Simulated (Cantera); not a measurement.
Cantera with NASA thermochemical tables; ideal gases at 1 bar, condensed phases pure. Values are per mole of reaction as written; species without (g) are pure solids or liquids, kept so even where they would boil at 1 bar.

2 K(g) + 4 N(g) + SO2(g) → K2S + 2 N2O(g), with ΔH° = -1985.2 kJ and ΔS° = -626.9 J/K at 300 K.

Task: How far is the shortcut ΔG° ≈ ΔH°(300 K) − T·ΔS°(300 K) from the full temperature-dependent value at 1125, 1325, 1525, 1725, 1925, 2125, 2325, 2525 K?

Result: 
| T (K) | shortcut (kJ) | full (kJ) | difference (kJ) | difference in log10 K | condensed phases |
|---|---|---|---|---|---|
| 1125 | -1280.0 | -1281.3 | 1.3 | -0.06 | K2S(s) |
| 1325 | -1154.7 | -1162.4 | 7.8 | -0.31 | K2S(l) |
| 1525 | -1029.3 | -1046.0 | 16.8 | -0.57 | K2S(l) |
| 1725 | -903.9 | -930.6 | 26.7 | -0.81 | K2S(l) |
| 1925 | -778.5 | -816.1 | 37.6 | -1.02 | K2S(l) |
| 2125 | -653.2 | -702.4 | 49.3 | -1.21 | K2S(l) |
| 2325 | -527.8 | -589.5 | 61.7 | -1.39 | K2S(l) |
| 2525 | -402.4 | -477.3 | 74.9 | -1.55 | K2S(l) |
The shortcut ignores heat capacities and the phase changes listed.
